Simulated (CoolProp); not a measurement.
Values from CoolProp's reference Helmholtz-energy equation of state, Akasaka 2012.

Task: For CF3OCH3 (HFE-143m), give the phase and the Z, cp (kJ/(kg K)), cv (kJ/(kg K)), Joule-Thomson coefficient (K/MPa) at 420 K and 3.84 MPa.

Result: 
- 420 K and 3.84 MPa: supercritical; Z 0.689, cp 1.52, cv 1.11, Joule-Thomson coefficient 9.54
